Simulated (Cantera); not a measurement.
A freely propagating, adiabatic, planar premixed flame of 17.5 % CH₃OH, 18.7 % O₂, 63.7 % N₂, unburnt at 673 K and 488 Torr; mixture-averaged transport, grid criteria slope 0.08 and curve 0.16, no radiation.

Cantera simulation using GRI-Mech 3.0 (53 species, 325 reactions); the numbers are that mechanism's predictions, not measurements. GRI-Mech 3.0 was tuned for natural gas; its chemistry of methanol as a main component is partial and can be far from experiment. Burning velocities carry a grid error of a few per cent, more on coarse grids.

Q: Predict: laminar burning velocity; thermal thickness; peak x(CH₂CO); peak x(H₂O₂); peak x(HCO); peak x(OH).

A: 
* **laminar burning velocity**: 219 cm/s
* **thermal thickness**: 0.294 mm
* **peak x(CH₂CO)**: 2.63e-5
* **peak x(H₂O₂)**: 0.00189
* **peak x(HCO)**: 0.000645
* **peak x(OH)**: 0.0105
